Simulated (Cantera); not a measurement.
Input: 1 mol Si(CH₃)₄, 0.0083 mol C₃H₈, 1900 mol H₂.

Cantera equilibrium calculation (NASA polynomials, part measured and part estimated; ideal gas, pure solids and liquids). Candidate condensed phases: C, C₆H₆, C₇H₈, C₈H₁₈, Si, SiC; 87 gas species. Rates play no part.

**Question.** What condenses at these points (T in K, P in Pa): (1300, 270); (1000, 270); (1200, 720); (1500, 100000); (1250, 720)?

**Answer.** 
| T (K) | P in Pa | condensed phases | Si condensed (%) |
|---|---|---|---|
| 1300 | 270 | C + SiC | 100.0 |
| 1000 | 270 | C + SiC | 100.0 |
| 1200 | 720 | C + SiC | 100.0 |
| 1500 | 100000 | SiC | 100.0 |
| 1250 | 720 | C + SiC | 100.0 |
